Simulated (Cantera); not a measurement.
## SiF4 + CH4 + H2 (silicon carbide growth)

A closed system holds: 1 mol SiF4, 1.9 mol CH4, a varied amount of H2, at 1.40 mbar.

Method: chemical equilibrium by Gibbs-energy minimisation in Cantera with the NASA 1993 tables (ideal gas, pure condensed phases). Candidate condensed phases: C, C6H6, C7H8, C8H18, Si, SiC; 113 gas species. The tables' values for SiF2, SiF3 are old estimates. The numbers say what is thermodynamically allowed, not how fast it happens.

Stable condensed phases:

```
T in K \ n(H2) in mol
          1.3  3.5  9.5   26   71  190  530 1500
   1975     A    A    A    B    B    B    B    C
   1925     A    A    A    B    B    B    B    B
   1875     A    A    A    B    B    B    B    B
   1825     A    A    A    B    B    B    B    B
   1775     A    A    B    B    B    B    B    B
   1725     A    A    B    B    B    B    B    B
   1675     A    A    B    B    B    B    B    B
   1625     A    A    B    B    B    B    B    B
   1575     A    A    B    B    B    B    B    B
   1525     A    B    B    B    B    B    B    B
   1475     A    B    B    B    B    B    B    B
   1425     B    B    B    B    B    B    B    B
   1375     B    B    B    B    B    B    B    B
   1325     B    B    B    B    B    B    B    B
```

A: C; B: C + SiC; C: gas only.
